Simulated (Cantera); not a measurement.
An adiabatic, constant-pressure homogeneous reactor starts with C2H4 : O2 : N2 = 1 : 3.23 : 22.6 (molar parts), equivalence ratio 0.93, at 1050 K and 1.00 atm. Integrator tolerance rtol = 1e-08.

Cantera simulation using GRI-Mech 3.0 (53 species, 325 reactions); the numbers are that mechanism's predictions, not measurements. GRI-Mech 3.0 was tuned for natural gas; its chemistry of ethylene as a main component is partial and can be far from experiment.

Question: What does this change do: pressure from 1.00 atm to 16.8 atm?

Answer: 
```
quantity                                                            before                                    after
---------------------------------  ---------------------------------------  ---------------------------------------
time of steepest temperature rise                                  54.7 ms                                  39.9 ms
temperature at 5.00 s                                               2271 K                                   2314 K
equilibrium temperature                                             2271 K                                   2314 K
x(C2H4) at 5.00 s                    <1e-12 (gas-phase equilibrium <1e-12)    <1e-12 (gas-phase equilibrium <1e-12)
x(O2) at 5.00 s                    0.00998 (gas-phase equilibrium 0.00998)  0.00799 (gas-phase equilibrium 0.00799)
x(CH2) at 5.00 s                     <1e-12 (gas-phase equilibrium <1e-12)    <1e-12 (gas-phase equilibrium <1e-12)
x(CO2) at 5.00 s                     0.0676 (gas-phase equilibrium 0.0676)    0.0719 (gas-phase equilibrium 0.0719)
x(CH3) at 5.00 s                     <1e-12 (gas-phase equilibrium <1e-12)    <1e-12 (gas-phase equilibrium <1e-12)
```
The pressure lies above the range GRI-Mech 3.0 was tuned for (to about 10 atm).

Question: What does this change do: pressure from 1.00 atm to 9.87 atm?

Answer: 
| quantity | before | after |
|---|---|---|
| time of steepest temperature rise | 54.7 ms | 53.4 ms |
| temperature at 5.00 s | 2271 K | 2309 K |
| equilibrium temperature | 2271 K | 2309 K |
| x(C2H4) at 5.00 s | <1e-12 (gas-phase equilibrium <1e-12) | <1e-12 (gas-phase equilibrium <1e-12) |
| x(O2) at 5.00 s | 0.00998 (gas-phase equilibrium 0.00998) | 0.00826 (gas-phase equilibrium 0.00826) |
| x(CH2) at 5.00 s | <1e-12 (gas-phase equilibrium <1e-12) | <1e-12 (gas-phase equilibrium <1e-12) |
| x(CO2) at 5.00 s | 0.0676 (gas-phase equilibrium 0.0676) | 0.0713 (gas-phase equilibrium 0.0713) |
| x(CH3) at 5.00 s | <1e-12 (gas-phase equilibrium <1e-12) | <1e-12 (gas-phase equilibrium <1e-12) |

Question: What does this change do: pressure from 1.00 atm to 2.17 atm?

Answer: 
| quantity | before | after |
|---|---|---|
| time of steepest temperature rise | 54.7 ms | 70.6 ms |
| temperature at 5.00 s | 2271 K | 2286 K |
| equilibrium temperature | 2271 K | 2286 K |
| x(C2H4) at 5.00 s | <1e-12 (gas-phase equilibrium <1e-12) | <1e-12 (gas-phase equilibrium <1e-12) |
| x(O2) at 5.00 s | 0.00998 (gas-phase equilibrium 0.00998) | 0.00929 (gas-phase equilibrium 0.00929) |
| x(CH2) at 5.00 s | <1e-12 (gas-phase equilibrium <1e-12) | <1e-12 (gas-phase equilibrium <1e-12) |
| x(CO2) at 5.00 s | 0.0676 (gas-phase equilibrium 0.0676) | 0.0691 (gas-phase equilibrium 0.0691) |
| x(CH3) at 5.00 s | <1e-12 (gas-phase equilibrium <1e-12) | <1e-12 (gas-phase equilibrium <1e-12) |
